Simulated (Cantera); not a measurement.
What does this Cantera script print?

```python
import numpy as np
import cantera as ct

gas = ct.Solution("gri30.yaml")
gas.TPX = 398, 83000, {'C2H6': 1, 'O2': 5.22, 'N2': 19.6}
flame = ct.FreeFlame(gas, width=0.046)
flame.set_refine_criteria(ratio=3, slope=0.08, curve=0.16)
flame.transport_model = "mixture-averaged"
flame.solve(loglevel=0, auto=True)
z, T = flame.grid, flame.T
thick = (T[-1] - T[0]) / np.gradient(T, z).max()
show = ['C2H6', 'O2', 'NO', 'O', 'HCN', 'HCO']
print(f"laminar burning velocity  {flame.velocity[0] * 100:.3f} cm/s")
print(f"burnt temperature         {T[-1]:.1f} K")
print(f"thermal thickness         {thick * 1e3:.4f} mm")
print(f"grid points               {len(z)}")
z0 = z[flame.heat_release_rate.argmax()]
print(f"{'z/mm':>9s}{'T/K':>9s}{'u/(m/s)':>9s}" + "".join(f"{s:>11s}" for s in show))
rows = []
for k in (-3, -2, -1.5, -1, -0.5, -0.25, 0, 0.25, 0.5, 1, 2, 4, 8):
    zz = z0 + k * thick
    rows.append([k * thick, np.interp(zz, z, T), np.interp(zz, z, flame.velocity),
                 *(np.interp(zz, z, flame.X[gas.species_index(s)]) for s in show)])
    print(f"{rows[-1][0] * 1e3:9.3f}{rows[-1][1]:9.1f}{rows[-1][2]:9.3f}" + "".join(f"{x:11.3e}" for x in rows[-1][3:]))
```

It prints:

```
laminar burning velocity  39.526 cm/s
burnt temperature         1908.0 K
thermal thickness         0.5664 mm
grid points               138
     z/mm      T/K  u/(m/s)       C2H6         O2         NO          O        HCN        HCO
   -1.699    398.6    0.396  3.871e-02  2.020e-01  3.116e-11  5.920e-16  1.084e-11  1.410e-20
   -1.133    401.3    0.399  3.866e-02  2.017e-01  2.027e-10  3.355e-14  8.639e-11  1.641e-18
   -0.850    411.9    0.410  3.853e-02  2.007e-01  1.011e-09  8.124e-13  5.112e-10  1.616e-16
   -0.566    478.3    0.478  3.738e-02  1.950e-01  1.008e-08  9.756e-11  4.808e-09  3.643e-13
   -0.283    815.7    0.828  2.705e-02  1.650e-01  2.305e-07  2.854e-07  4.164e-08  4.614e-08
   -0.142   1157.0    1.188  1.262e-02  1.327e-01  7.757e-07  1.529e-05  9.451e-08  3.194e-06
    0.000   1490.0    1.543  9.854e-04  9.753e-02  1.540e-06  5.830e-04  1.693e-07  2.416e-05
    0.142   1618.5    1.673  2.745e-06  7.971e-02  2.475e-06  2.865e-03  1.152e-07  3.630e-06
    0.283   1671.3    1.720  2.549e-09  7.345e-02  3.324e-06  3.641e-03  3.852e-08  1.336e-07
    0.566   1739.9    1.781  1.161e-14  6.884e-02  4.629e-06  3.334e-03  3.500e-09  6.180e-09
    1.133   1811.1    1.846  4.260e-22  6.617e-02  6.293e-06  2.203e-03  4.782e-11  1.440e-09
    2.265   1864.1    1.894  1.185e-29  6.497e-02  8.021e-06  1.052e-03  1.836e-13  2.220e-10
    4.531   1892.7    1.920 -3.755e-32  6.454e-02  9.513e-06  4.053e-04  1.234e-14  2.192e-11
```

Computed with Cantera and GRI-Mech 3.0 (53 species, 325 reactions). Burning velocities carry a grid error of a few per cent, more on coarse grids.
